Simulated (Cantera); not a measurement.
Feed: 1 mol SiCl4, 0.0048 mol C3H8, a varied amount of H2, equilibrated at 0.100 bar.

Equilibrium computed with Cantera from the NASA thermochemical tables; the gas is ideal and each condensed phase is pure. Candidate condensed phases: C, C6H6, C7H8, C8H18, Si, SiC; 109 gas species. Mutual solubility and eutectic melting of coexisting phases are not modelled. The tables' values for SiCl3 are old estimates. Rates play no part.

Task: What condenses at these points (T in K, n(H2) in mol): (2148, 90); (2598, 44); (2048, 7.3); (2048, 31); (2298, 31); (2598, 63)?

Result: 
```json
[
 {"T (K)": "2148", "n(H2) in mol": "90", "condensed phases": "Si + SiC", "Si condensed (%)": "41.2"},
 {"T (K)": "2598", "n(H2) in mol": "44", "condensed phases": "gas only", "Si condensed (%)": "0.0"},
 {"T (K)": "2048", "n(H2) in mol": "7.3", "condensed phases": "SiC", "Si condensed (%)": "1.4"},
 {"T (K)": "2048", "n(H2) in mol": "31", "condensed phases": "Si + SiC", "Si condensed (%)": "35.2"},
 {"T (K)": "2298", "n(H2) in mol": "31", "condensed phases": "Si", "Si condensed (%)": "3.0"},
 {"T (K)": "2598", "n(H2) in mol": "63", "condensed phases": "gas only", "Si condensed (%)": "0.0"}
]
```
